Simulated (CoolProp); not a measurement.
The fluid at 298.15 K and 1.88 MPa is throttled through a valve to 0.981 MPa with no heat exchange. The same conditions are run with several fluids, on thermodynamics alone (safety and materials aside).

Values from CoolProp's reference Helmholtz-energy equation of state of each fluid (R404A: Lemmon 2003; diethyl ether: Thol 2014; R22: Kamei 1995; vinyl chloride: Thol 2022; benzene: Thol 2012). Blends and air are pseudo-pure fits.

```csv
fluid,temperature change (K),final phase,final density (kg/m³)
R404A,?,?,387
diethyl ether,?,liquid,?
R22,?,"two-phase, vapour fraction 0.015",?
vinyl chloride,?,liquid,?
benzene,+0.4,liquid,874
```

Q: Some entries are withheld; supply them.

A: 
- R404A, temperature change (K): -9.0
- R404A, final phase: two-phase, vapour fraction 0.088
- diethyl ether, temperature change (K): +0.3
- diethyl ether, final density (kg/m³): 709
- R22, temperature change (K): -2.3
- R22, final density (kg/m³): 838
- vinyl chloride, temperature change (K): +0.2
- vinyl chloride, final density (kg/m³): 900
